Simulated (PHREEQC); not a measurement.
Part of a PHREEQC output (ion-association model, phreeqc.dat) (species under 1e-09 mol/kgw left out):

```
Initial solution 1.

-----------------------------Solution composition------------------------------

	Elements           Molality       Moles

	K                 5.600e-02   5.600e-02
	P                 6.200e-02   6.200e-02
	Si                1.220e-04   1.220e-04

----------------------------Description of solution----------------------------

                                       pH  =   3.207      Charge balance
                                       pe  =   4.000
    Specific Conductance (µS/cm,  46°C)  = 8080
                        Density (g/cm³)  =   0.99529
                               Volume (L)  =   1.01299
                        Activity of water  =   0.998
                 Ionic strength (mol/kgw)  =   5.675e-02
                       Mass of water (kg)  =   1.000e+00
                 Total alkalinity (eq/kg)  =  -6.000e-03
                       Temperature (°C)  =  46.00
                  Electrical balance (eq)  =   1.884e-14
 Percent error, 100*(Cat-|An|)/(Cat+|An|)  =   0.00
                               Iterations  =  10
                                  Total H  = 1.111429e+02
                                  Total O  = 5.575470e+01

----------------------------Distribution of species----------------------------

                                               Log       Log       Log    mole V
   Species          Molality    Activity  Molality  Activity     Gamma  cm³/mol

   H+              7.363e-04   6.212e-04    -3.133    -3.207    -0.074      0.00
   H2O             5.551e+01   9.980e-01     1.744    -0.001     0.000     18.20
K             5.600e-02
   K+              5.600e-02   4.468e-02    -1.252    -1.350    -0.098      9.71
   KHPO4-          5.511e-07   4.495e-07    -6.259    -6.347    -0.089     37.18
P             6.200e-02
   H2PO4-          5.671e-02   4.625e-02    -1.246    -1.335    -0.089     32.97
   H3PO4           5.276e-03   5.346e-03    -2.278    -2.272     0.006     48.28
   HPO4-2          1.188e-05   5.160e-06    -4.925    -5.287    -0.362      6.65
   KHPO4-          5.511e-07   4.495e-07    -6.259    -6.347    -0.089     37.18
Si            1.220e-04
   H4SiO4          1.220e-04   1.236e-04    -3.914    -3.908     0.006     50.70

------------------------------Saturation indices-------------------------------

  Phase               SI** log IAP   log K(319 K,   1 atm)

  Chalcedony       -0.58     -3.91   -3.32  SiO2
  H2(g)           -14.51    -17.65   -3.13  H2
  H2O(g)           -1.00     -0.00    1.00  H2O
  O2(g)           -47.74    -50.75   -3.01  O2
  Quartz           -0.21     -3.91   -3.69  SiO2
  SiO2(a)          -1.36     -3.91   -2.55  SiO2

**For a gas, SI = log10(fugacity). Fugacity = pressure * phi / 1 atm.
  For ideal gases, phi = 1.
```

Question: What share of the P does its main species hold, and what mean charge does dissolved P carry?

Answer: H2PO4- holds 91 % of the P; over all its species the charge per P is -0.92.

Precipitation was switched off in this run. Species that the database lacks are ignored. Away from 25 °C the constants follow the database's enthalpies or fits; those with neither stay at their 25 °C values. Rows of some solids may be left out of the saturation table. The pe isn't typed and stays at its default of 4, so the indices of metals, sulfur and redox gases mean little. Solids whose constants lack an enthalpy keep their 25 °C log K in the table.
